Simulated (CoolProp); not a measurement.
The fluid at 264.31 K and 0.0647 MPa is throttled through a valve to 0.0303 MPa with no heat exchange. The same conditions are run with several fluids, on thermodynamics alone (safety and materials aside).

Computed with CoolProp (reference Helmholtz-energy equation of state of each fluid (c-C4F8 (RC318): Platzer 1990; propylene: Lemmon 2013; R404A: Lemmon 2003; R13: Platzer 1990; CHF3 (R23): Penoncello 2003)). The equations of Platzer and Polt are older, rougher fits. Blends and air are pseudo-pure fits.

```tsv
fluid	temperature change (K)	final density (kg/m³)
c-C4F8 (RC318)	-0.8	2.80
propylene	-0.8	0.586
R404A	-0.9	1.36
R13	-0.5	1.45
CHF3 (R23)	-0.6	0.971
```
